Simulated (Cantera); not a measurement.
Input (Python, Cantera) and output of one run.

```python
import numpy as np
import cantera as ct

gas_names = """
    C CCL CCL2 CCL3 CCL4 CH CHCL CHCL3 CH2 CH2CL2 CH3 CH3CL CH4 C2 C2CL2 C2CL4 C2CL6 C2H C2HCL
    C2H2,acetylene C2H2,vinylidene C2H3,vinyl C2H4 C2H5 C2H6 C3 C3H3,propargyl C3H4,allene C3H4,propyne
    C3H4,cyclo- C3H5,allyl C3H6,propylene C3H6,cyclo- C3H7,n-propyl C3H7,i-propyl C3H8 C4 C4H2
    C4H4,1,3-cyclo- C4H6,butadiene C4H6,2-butyne C4H6,cyclo- C4H8,1-butene C4H8,cis2-buten
    C4H8,tr2-butene C4H8,isobutene C4H8,cyclo- C4H9,n-butyl C4H9,i-butyl C4H9,s-butyl C4H9,t-butyl
    C4H10,isobutane C4H10,n-butane C5 C5H6,1,3cyclo- C5H8,cyclo- C5H10,1-pentene C5H10,cyclo-
    C5H11,pentyl C5H11,t-pentyl C5H12,n-pentane C5H12,i-pentane CH3C(CH3)2CH3 C6H2 C6H5,phenyl C6H6
    C6H10,cyclo- C6H12,1-hexene C6H12,cyclo- C6H13,n-hexyl C7H7,benzyl C7H8 C7H14,1-heptene
    C7H15,n-heptyl C7H16,n-heptane C8H8,styrene C8H10,ethylbenz C8H16,1-octene C8H17,n-octyl
    C8H18,isooctane C8H18,n-octane C9H19,n-nonyl C10H8,naphthale C10H21,n-decyl C12H9,o-bipheny
    C12H10,bipheny CL CL2 H HCL H2 Si SiC SiC2 SiC4H12 SiCL SiCL2 SiCL3 SiCL4 SiH SiHCL3 SiH2 SiH2CL2
    SiH3 SiH3CL SiH4 Si2 Si2C Si3
""".split()
cond_names = """
    C(gr) C6H6(L) C7H8(L) C8H18(L),n-octa Si(cr) Si(L) SiC(b)
""".split()


def load(file, names, dense=False):
    # The tables refer to 1 bar. Condensed volumes are neglected.
    table = {s.name: s for s in ct.Species.list_from_file(file)}
    out = []
    for n in names:
        d = dict(table[n].input_data)
        d["thermo"] = dict(d["thermo"], **{"reference-pressure": 1e5})
        if dense:
            d["equation-of-state"] = {"model": "constant-volume", "density": "1e6 g/cm^3"}
        out.append(ct.Species.from_dict(d))
    return out


gas = ct.Solution(thermo="ideal-gas", species=load("nasa_gas.yaml", gas_names))
cond = {s.name: ct.Solution(thermo="fixed-stoichiometry", species=[s], name=s.name)
        for s in load("nasa_condensed.yaml", cond_names, dense=True)}
atoms = {
    'SiHCl3': {'Si': 1, 'H': 1, 'CL': 3},
    'CH4': {'C': 1, 'H': 4},
    'H2': {'H': 2},
}
top_T = {'C(gr)': 4500, 'SiC(b)': 3050}  # K; cautious upper limits of use, not melting points


def equilibrate(T, P, feed):
    n = {}
    for name, mol in feed.items():
        for a, k in atoms[name].items():
            n[a] = n.get(a, 0.0) + k * mol
    gas.TPX = T, P, n
    mass = sum(n.values()) * gas.mean_molecular_weight
    gas.equilibrate("TP")
    valid = [c for c in cond.values() if c.min_temp <= T <= top_T.get(c.name, c.max_temp)]
    mix = ct.Mixture([(gas, mass / gas.mean_molecular_weight)] + [(c, 0.0) for c in valid])
    mix.T, mix.P = T, P
    mix.equilibrate("TP", solver="vcs", rtol=1e-11, max_steps=5000)
    return mix


results = []
feed = {'SiHCl3': 1, 'CH4': 0.12, 'H2': 7.5}  # mol
T = 1123  # K
P = 17000  # Pa
mix = equilibrate(T, P, feed)
results.append((T, P, feed, dict(zip(mix.species_names, mix.species_moles))))
print(gas.report(threshold=1e-06))
for i in range(1, mix.n_phases):
    print(f"{mix.phase(i).name:16s} {mix.phase_moles(i):12.5e} mol")
```

Output:

```
       temperature   1123 K
          pressure   17000 Pa
           density   0.028926 kg/m^3
  mean mol. weight   15.887 kg/kmol
   phase of matter   gas

                          1 kg             1 kmol
                     ---------------   ---------------
          enthalpy       -1.3944e+06       -2.2153e+07  J
   internal energy       -1.9821e+06        -3.149e+07  J
           entropy             13461        2.1386e+05  J/K
    Gibbs function       -1.6511e+07       -2.6232e+08  J
 heat capacity c_p            2304.2             36607  J/K
 heat capacity c_v            1780.8             28293  J/K

                      mass frac. Y      mole frac. X     chem. pot. / RT
                     ---------------   ---------------   ---------------
               CH4        3.9828e-06        3.9442e-06           -47.985
               HCL          0.087221          0.038008           -39.508
                H2           0.11169           0.88017           -19.701
             SiCL2            0.0216         0.0034669           -63.224
             SiCL3          0.032418         0.0038311           -92.882
             SiCL4           0.56247          0.052601           -122.54
            SiHCL3           0.17808          0.020889           -102.73
           SiH2CL2         0.0064595         0.0010161           -82.926
            SiH3CL        5.5318e-05        1.3204e-05           -63.119
     [ +100 minor]        1.6761e-07        1.7618e-07

C(gr)             0.00000e+00 mol
Si(cr)            1.39723e-01 mol
SiC(b)            1.19964e-01 mol
```

Method: chemical equilibrium by Gibbs-energy minimisation in Cantera with the NASA 1993 tables (ideal gas, pure condensed phases). Mutual solubility and eutectic melting of coexisting phases are not modelled. The tables' values for SiCl3 are old estimates; treat these amounts as uncertain.
